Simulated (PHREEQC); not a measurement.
Consider water at 25 °C with 0.0048 mol H2SO4, 1.4e-05 mol FeSO4 and 0.0014 mol Fe2(SO4)3 per kg of water. Closed to the air; pH follows from the charge balance.

Computed with PHREEQC (ion-association model, wateq4f.dat).

Question: Give the saturation index SI = log(IAP/K) of Hematite (Fe2O3), Melanterite (FeSO4:7H2O), Goethite (FeOOH), Fe(OH)3(a) (Fe(OH)3), before anything precipitates. Which could form?

Answer: Hematite +8.68; Melanterite -5.54; Goethite +3.33; Fe(OH)3(a) -2.56. Supersaturated: Hematite, Goethite. (pH 2.16.)

A positive SI says that a solid can form, not how fast.
